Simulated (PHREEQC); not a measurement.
PHREEQC input (ion-association model, phreeqc.dat):

```
SOLUTION 1
  temp 25
  units mol/kgw
  pH 7 charge
  K 0.0068
  C(4) 0.00031
  P 0.0005
END
```

Output (species under 1e-12 mol/kgw left out):

```
Initial solution 1.

-----------------------------Solution composition------------------------------

	Elements           Molality       Moles

	C(4)              3.100e-04   3.100e-04
	K                 6.800e-03   6.800e-03
	P                 5.000e-04   5.000e-04

----------------------------Description of solution----------------------------

                                       pH  =  11.659      Charge balance
                                       pe  =   4.000
    Specific Conductance (µS/cm,  25°C)  = 1503
                        Density (g/cm³)  =   0.99742
                               Volume (L)  =   1.00301
                        Activity of water  =   1.000
                 Ionic strength (mol/kgw)  =   7.839e-03
                       Mass of water (kg)  =   1.000e+00
                 Total alkalinity (eq/kg)  =   6.300e-03
                       Total CO2 (mol/kg)  =   3.100e-04
                       Temperature (°C)  =  25.00
                  Electrical balance (eq)  =   5.014e-17
 Percent error, 100*(Cat-|An|)/(Cat+|An|)  =   0.00
                               Iterations  =  12
                                  Total H  = 1.110179e+02
                                  Total O  = 5.551421e+01

----------------------------Distribution of species----------------------------

                                               Log       Log       Log    mole V
   Species          Molality    Activity  Molality  Activity     Gamma  cm³/mol

   OH-             5.067e-03   4.611e-03    -2.295    -2.336    -0.041     -4.05
   H+              2.383e-12   2.195e-12   -11.623   -11.659    -0.036      0.00
   H2O             5.551e+01   9.998e-01     1.744    -0.000     0.000     18.07
C(4)          3.100e-04
   CO3-2           2.993e-04   2.089e-04    -3.524    -3.680    -0.156     -5.05
   HCO3-           1.070e-05   9.777e-06    -4.971    -5.010    -0.039     24.75
   CO2             4.817e-11   4.825e-11   -10.317   -10.316     0.001     34.43
K             6.800e-03
   K+              6.797e-03   6.186e-03    -2.168    -2.209    -0.041      9.06
   KHPO4-          3.426e-06   3.131e-06    -5.465    -5.504    -0.039     38.17
P             5.000e-04
   HPO4-2          3.733e-04   2.596e-04    -3.428    -3.586    -0.158      6.92
   PO4-3           1.233e-04   5.333e-05    -3.909    -4.273    -0.364    -22.76
   KHPO4-          3.426e-06   3.131e-06    -5.465    -5.504    -0.039     38.17
   H2PO4-          1.004e-08   9.176e-09    -7.998    -8.037    -0.039     33.27

------------------------------Saturation indices-------------------------------

  Phase               SI** log IAP   log K(298 K,   1 atm)

  CO2(g)           -8.85    -10.32   -1.47  CO2
  H2(g)           -31.37    -34.47   -3.10  H2
  H2O(g)           -1.50     -0.00    1.50  H2O
  O2(g)           -20.55    -23.45   -2.89  O2

**For a gas, SI = log10(fugacity). Fugacity = pressure * phi / 1 atm.
  For ideal gases, phi = 1.
```

This is a speciation only: nothing precipitates in the calculation. Rows of some solids may be left out of the saturation table. The pe isn't typed and stays at its default of 4, so the indices of metals, sulfur and redox gases mean little.
